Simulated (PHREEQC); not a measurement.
Make-up at 20 °C: 91 mmol/kgw Cu(BF4)2 and 14 mmol/kgw H2SO4. Closed to the air; pH follows from the charge balance.

Equilibrium calculation in PHREEQC: ion-association model, wateq4f.dat.

### Question
Give the saturation index SI = log(IAP/K) of CuF2:2H2O (CuF2:2H2O), Tenorite (CuO), Chalcanthite (CuSO4:5H2O), before anything precipitates. Which could form?

### Answer
CuF2:2H2O -3.78; Tenorite -5.97; Chalcanthite -1.84. All of them are undersaturated. (pH 1.72.)

Real BF4- forms and hydrolyses slowly; the run takes it at equilibrium.
